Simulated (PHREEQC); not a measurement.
Part of a PHREEQC output (ion-association model, phreeqc.dat) (species under 1e-09 mol/kgw left out):

```
Initial solution 1.

-----------------------------Solution composition------------------------------

	Elements           Molality       Moles

	C(4)              2.980e-02   2.980e-02
	Cl                5.300e-03   5.300e-03
	K                 2.800e-02   2.800e-02
	Na                8.900e-03   8.900e-03

----------------------------Description of solution----------------------------

                                       pH  =   8.636      Charge balance
                                       pe  =   4.000
    Specific Conductance (µS/cm,  55°C)  = 6684
                        Density (g/cm³)  =   0.98788
                               Volume (L)  =   1.01561
                        Activity of water  =   0.999
                 Ionic strength (mol/kgw)  =   3.782e-02
                       Mass of water (kg)  =   1.000e+00
                 Total alkalinity (eq/kg)  =   3.160e-02
                       Total CO2 (mol/kg)  =   2.980e-02
                       Temperature (°C)  =  55.00
                  Electrical balance (eq)  =   3.585e-16
 Percent error, 100*(Cat-|An|)/(Cat+|An|)  =   0.00
                               Iterations  =   7
                                  Total H  = 1.110403e+02
                                  Total O  = 5.559555e+01

----------------------------Distribution of species----------------------------

                                               Log       Log       Log    mole V
   Species          Molality    Activity  Molality  Activity     Gamma  cm³/mol

   OH-             3.851e-05   3.162e-05    -4.414    -4.500    -0.086     -3.61
   H+              2.693e-09   2.312e-09    -8.570    -8.636    -0.066      0.00
   H2O             5.551e+01   9.988e-01     1.744    -0.001     0.000     18.28
C(4)          2.980e-02
   HCO3-           2.776e-02   2.320e-02    -1.557    -1.634    -0.078     26.03
   CO3-2           1.431e-03   6.989e-04    -2.844    -3.156    -0.311     -4.90
   NaCO3-          4.336e-04   3.591e-04    -3.363    -3.445    -0.082      0.38
   CO2             1.029e-04   1.038e-04    -3.988    -3.984     0.004     35.92
   NaHCO3          7.736e-05   7.804e-05    -4.111    -4.108     0.004      1.80
Cl            5.300e-03
   Cl-             5.300e-03   4.364e-03    -2.276    -2.360    -0.084     18.36
K             2.800e-02
   K+              2.800e-02   2.302e-02    -1.553    -1.638    -0.085      9.83
Na            8.900e-03
   Na+             8.389e-03   6.978e-03    -2.076    -2.156    -0.080     -0.17
   NaCO3-          4.336e-04   3.591e-04    -3.363    -3.445    -0.082      0.38
   NaHCO3          7.736e-05   7.804e-05    -4.111    -4.108     0.004      1.80

------------------------------Saturation indices-------------------------------

  Phase               SI** log IAP   log K(328 K,   1 atm)

  CO2(g)           -2.23     -3.98   -1.75  CO2
  H2(g)           -25.40    -28.54   -3.14  H2
  H2O(g)           -0.81     -0.00    0.81  H2O
  Halite           -6.11     -4.52    1.59  NaCl
  O2(g)           -23.46    -26.50   -3.05  O2
  Sylvite          -5.03     -4.00    1.04  KCl

**For a gas, SI = log10(fugacity). Fugacity = pressure * phi / 1 atm.
  For ideal gases, phi = 1.
```

Q: What share of the C does its main species hold, and what mean charge does dissolved C carry?

A: HCO3- holds 93 % of the C; over all its species the charge per C is -1.04.

This is a speciation only: nothing precipitates in the calculation. Species that the database lacks are ignored. At this temperature some constants are extrapolated from 25 °C, and those without enthalpy data are left unchanged. Rows of some solids may be left out of the saturation table. The pe isn't typed and stays at its default of 4, so the indices of metals, sulfur and redox gases mean little. Solids whose constants lack an enthalpy keep their 25 °C log K in the table.
